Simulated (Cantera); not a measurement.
**Premixed flame**

A freely propagating, adiabatic, planar premixed flame of 7.84 % C₂H₆, 19.6 % O₂, 72.5 % N₂, unburnt at 573 K and 0.424 atm; mixture-averaged transport, grid criteria slope 0.08 and curve 0.16, no radiation.

Cantera simulation using GRI-Mech 3.0 (53 species, 325 reactions); the numbers are that mechanism's predictions, not measurements. Burning velocities carry a grid error of a few per cent, more on coarse grids.

```json
[
 {"z (mm)": "-2.17", "T (K)": "573", "u (m/s)": "1.13", "x C₂H₆": "0.0782", "x O₂": "0.195", "x N₂O": "<1e-8", "x H₂O₂": "7.91e-8", "x C₂H₂": "1.12e-7", "x HCN": "<1e-8"},
 {"z (mm)": "-1.45", "T (K)": "576", "u (m/s)": "1.14", "x C₂H₆": "0.0778", "x O₂": "0.194", "x N₂O": "<1e-8", "x H₂O₂": "8.79e-7", "x C₂H₂": "1.66e-6", "x HCN": "<1e-8"},
 {"z (mm)": "-1.09", "T (K)": "586", "u (m/s)": "1.17", "x C₂H₆": "0.0771", "x O₂": "0.192", "x N₂O": "<1e-8", "x H₂O₂": "4.11e-6", "x C₂H₂": "9.87e-6", "x HCN": "4.56e-8"},
 {"z (mm)": "-0.724", "T (K)": "662", "u (m/s)": "1.34", "x C₂H₆": "0.0740", "x O₂": "0.183", "x N₂O": "<1e-8", "x H₂O₂": "2.50e-5", "x C₂H₂": "0.000102", "x HCN": "4.88e-7"},
 {"z (mm)": "-0.362", "T (K)": "1086", "u (m/s)": "2.29", "x C₂H₆": "0.0496", "x O₂": "0.139", "x N₂O": "<1e-8", "x H₂O₂": "6.21e-5", "x C₂H₂": "0.00110", "x HCN": "5.22e-6"},
 {"z (mm)": "-0.181", "T (K)": "1482", "u (m/s)": "3.23", "x C₂H₆": "0.0193", "x O₂": "0.0935", "x N₂O": "<1e-8", "x H₂O₂": "2.20e-5", "x C₂H₂": "0.00279", "x HCN": "1.30e-5"},
 {"z (mm)": "0", "T (K)": "1835", "u (m/s)": "4.09", "x C₂H₆": "0.00130", "x O₂": "0.0462", "x N₂O": "1.32e-8", "x H₂O₂": "1.68e-6", "x C₂H₂": "0.00446", "x HCN": "2.68e-5"},
 {"z (mm)": "0.181", "T (K)": "2018", "u (m/s)": "4.53", "x C₂H₆": "1.01e-5", "x O₂": "0.0183", "x N₂O": "1.45e-8", "x H₂O₂": "2.56e-7", "x C₂H₂": "0.00232", "x HCN": "3.79e-5"},
 {"z (mm)": "0.362", "T (K)": "2081", "u (m/s)": "4.66", "x C₂H₆": "4.97e-8", "x O₂": "0.00706", "x N₂O": "1.38e-8", "x H₂O₂": "5.94e-8", "x C₂H₂": "0.000602", "x HCN": "3.53e-5"},
 {"z (mm)": "0.724", "T (K)": "2107", "u (m/s)": "4.70", "x C₂H₆": "<1e-8", "x O₂": "0.00178", "x N₂O": "1.07e-8", "x H₂O₂": "3.16e-8", "x C₂H₂": "3.00e-5", "x HCN": "1.95e-5"},
 {"z (mm)": "1.45", "T (K)": "2120", "u (m/s)": "4.72", "x C₂H₆": "<1e-8", "x O₂": "0.000955", "x N₂O": "<1e-8", "x H₂O₂": "2.67e-8", "x C₂H₂": "1.65e-7", "x HCN": "5.32e-6"},
 {"z (mm)": "2.90", "T (K)": "2134", "u (m/s)": "4.75", "x C₂H₆": "<1e-8", "x O₂": "0.000775", "x N₂O": "<1e-8", "x H₂O₂": "2.31e-8", "x C₂H₂": "<1e-8", "x HCN": "6.02e-7"},
 {"z (mm)": "5.79", "T (K)": "2155", "u (m/s)": "4.78", "x C₂H₆": "<1e-8", "x O₂": "0.000572", "x N₂O": "<1e-8", "x H₂O₂": "1.84e-8", "x C₂H₂": "<1e-8", "x HCN": "2.75e-8"}
]
```
x: mole fraction of selected species; z is measured from the peak of heat release.

- laminar burning velocity = 113 cm/s
- thermal thickness = 0.724 mm
- peak x(H₂O₂) = 6.32e-5
- peak x(C₂H₂) = 0.00447
- peak x(HCN) = 3.84e-5
- grid points = 154
